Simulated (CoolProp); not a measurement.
A single-stage vapour-compression cycle with the fluid: evaporating at 303.15 K (dew point), condensing at 365.15 K (bubble point), superheat 5 K, subcooling 5 K, compressor efficiency 0.6, no pressure losses. The same conditions are run with several fluids, on thermodynamics alone (safety and materials aside).

Model: reference Helmholtz-energy equation of state of each fluid (isobutene: Lemmon 2005; CF3OCH3 (HFE-143m): Akasaka 2012; cyclopentane: Gedanitz 2015; acetone: Lemmon 2006; isohexane: Lemmon 2006; n-hexane: Thol 2019), in CoolProp.

```tsv
fluid	cooling COP	pressure ratio	discharge temperature (K)	refrigerating effect (kJ/kg)	volumetric capacity (kJ/m³)
isobutene	2.09	4.43	381.5	[?]	1820
CF3OCH3 (HFE-143m)	1.70	[?]	[?]	84.2	2590
cyclopentane	[?]	6.68	396.1	296	425
acetone	2.51	7.94	422.2	408	361
isohexane	2.21	7.29	365.9	215	256
n-hexane	2.26	8.00	368.5	233	199
```

**Question.** Some entries are withheld; supply them.

**Answer.** 
- isobutene, refrigerating effect (kJ/kg): 214
- CF3OCH3 (HFE-143m), pressure ratio: 4.27
- CF3OCH3 (HFE-143m), discharge temperature (K): 383.9
- cyclopentane, cooling COP: 2.45
